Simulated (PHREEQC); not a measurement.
PHREEQC input (ion-association model, phreeqc.dat):

```
SOLUTION 1
  temp 25
  units mol/kgw
  pH 7 charge
  C(4) 0.308
  K 0.616
  N(5) 0.189
  Al 0.063
END
```

Output (species under 1e-10 mol/kgw left out):

```
Initial solution 1.

-----------------------------Solution composition------------------------------

	Elements           Molality       Moles

	Al                6.300e-02   6.300e-02
	C(4)              3.080e-01   3.080e-01
	K                 6.160e-01   6.160e-01
	N(5)              1.890e-01   1.890e-01

----------------------------Description of solution----------------------------

                                       pH  =   9.167      Charge balance
                                       pe  =   4.000
    Specific Conductance (µS/cm,  25°C)  = 51276
                        Density (g/cm³)  =   1.03838
                               Volume (L)  =   1.02132
                        Activity of water  =   0.980
                 Ionic strength (mol/kgw)  =   6.722e-01
                       Mass of water (kg)  =   1.000e+00
                 Total alkalinity (eq/kg)  =   6.160e-01
                       Total CO2 (mol/kg)  =   3.080e-01
                       Temperature (°C)  =  25.00
                  Electrical balance (eq)  =  -2.451e-11
 Percent error, 100*(Cat-|An|)/(Cat+|An|)  =  -0.00
                               Iterations  =   7
                                  Total H  = 1.115160e+02
                                  Total O  = 5.724900e+01

----------------------------Distribution of species----------------------------

                                               Log       Log       Log    mole V
   Species          Molality    Activity  Molality  Activity     Gamma  cm³/mol

   OH-             2.392e-05   1.457e-05    -4.621    -4.837    -0.215     -2.63
   H+              9.019e-10   6.808e-10    -9.045    -9.167    -0.122      0.00
   H2O             5.551e+01   9.800e-01     1.744    -0.009     0.000     18.07
Al            6.300e-02
   Al(OH)4-        6.299e-02   4.076e-02    -1.201    -1.390    -0.189     (0)
   Al(OH)3         1.287e-05   1.502e-05    -4.890    -4.823     0.067     (0)
   Al(OH)2+        1.049e-07   7.084e-08    -6.979    -7.150    -0.170     (0)
C(4)          3.080e-01
   HCO3-           2.516e-01   1.699e-01    -0.599    -0.770    -0.170     26.97
   CO3-2           5.622e-02   1.170e-02    -1.250    -1.932    -0.682     -1.98
   CO2             2.274e-04   2.654e-04    -3.643    -3.576     0.067     34.43
   (CO2)2          1.108e-09   1.293e-09    -8.956    -8.888     0.067     68.87
K             6.160e-01
   K+              6.160e-01   3.841e-01    -0.210    -0.416    -0.205      9.66
N(5)          1.890e-01
   NO3-            1.890e-01   1.110e-01    -0.724    -0.955    -0.231     30.29

------------------------------Saturation indices-------------------------------

  Phase               SI** log IAP   log K(298 K,   1 atm)

  Al(OH)3(a)        1.32     12.12   10.80  Al(OH)3
  CO2(g)           -2.11     -3.58   -1.47  CO2
  Gibbsite          4.01     12.12    8.11  Al(OH)3
  H2(g)           -26.38    -29.48   -3.10  H2
  H2O(g)           -1.51     -0.01    1.50  H2O
  O2(g)           -30.54    -33.43   -2.89  O2

**For a gas, SI = log10(fugacity). Fugacity = pressure * phi / 1 atm.
  For ideal gases, phi = 1.
```

No solid was allowed to form. Saturation is exceeded, for instance for Al(OH)3(a), Gibbsite (slow to form); the values hold only as long as no solid forms. Complexes and solids missing from the database can't appear. Rows of some solids may be left out of the saturation table. The pe isn't typed and stays at its default of 4, so the indices of metals, sulfur and redox gases mean little. The printed conductance leaves out ions that have no diffusion coefficient in the database.
